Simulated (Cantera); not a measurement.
## Si + Br₂ + N₂ (silicon etching in halogen gases)

A closed system holds: 1 mol Si, 5.5 mol Br₂, 2.6 mol N₂, held at 4.50 mbar.

Method: chemical equilibrium by Gibbs-energy minimisation in Cantera with the NASA 1993 tables (ideal gas, pure condensed phases). Candidate condensed phases: Br₂, Si, Si₃N₄; 13 gas species. The tables' values for SiBr₃, SiBr are old estimates; treat these amounts as uncertain. Rates play no part.

From 1200 °C to 1500 °C nothing is condensed. The main Si-bearing gas is SiBr₄ at 1200 °C and SiBr₂ at 1500 °C.

| T (°C) | x Br | x N₂ | x SiBr₄ | x SiBr₂ | x Br₂ | x SiBr₃ | x SiBr | x Si |
|---|---|---|---|---|---|---|---|---|
| 1200 | 0.628 | 0.250 | 0.0898 | 0.00273 | 0.0266 | 0.00344 | 1.22e-8 | 1.57e-12 |
| 1225 | 0.638 | 0.247 | 0.0844 | 0.00548 | 0.0209 | 0.00493 | 4.17e-8 | 8.29e-12 |
| 1250 | 0.647 | 0.243 | 0.0763 | 0.0103 | 0.0166 | 0.00671 | 1.31e-7 | 3.99e-11 |
| 1275 | 0.658 | 0.238 | 0.0651 | 0.0179 | 0.0133 | 0.00849 | 3.75e-7 | 1.71e-10 |
| 1300 | 0.668 | 0.232 | 0.0514 | 0.0280 | 0.0107 | 0.00982 | 9.49e-7 | 6.41e-10 |
| 1325 | 0.679 | 0.226 | 0.0372 | 0.0393 | 0.00871 | 0.0103 | 2.12e-6 | 2.10e-9 |
| 1350 | 0.688 | 0.220 | 0.0249 | 0.0500 | 0.00710 | 0.00984 | 4.25e-6 | 6.10e-9 |
| 1375 | 0.695 | 0.216 | 0.0155 | 0.0587 | 0.00579 | 0.00875 | 7.78e-6 | 1.60e-8 |
| 1400 | 0.701 | 0.213 | 0.00931 | 0.0651 | 0.00473 | 0.00738 | 1.33e-5 | 3.90e-8 |
| 1425 | 0.704 | 0.211 | 0.00544 | 0.0695 | 0.00386 | 0.00603 | 2.16e-5 | 8.98e-8 |
| 1450 | 0.707 | 0.209 | 0.00315 | 0.0725 | 0.00317 | 0.00485 | 3.40e-5 | 1.98e-7 |
| 1475 | 0.709 | 0.208 | 0.00183 | 0.0744 | 0.00261 | 0.00386 | 5.22e-5 | 4.22e-7 |
| 1500 | 0.710 | 0.208 | 0.00106 | 0.0757 | 0.00215 | 0.00306 | 7.84e-5 | 8.74e-7 |
x: gas mole fraction; nothing condenses.
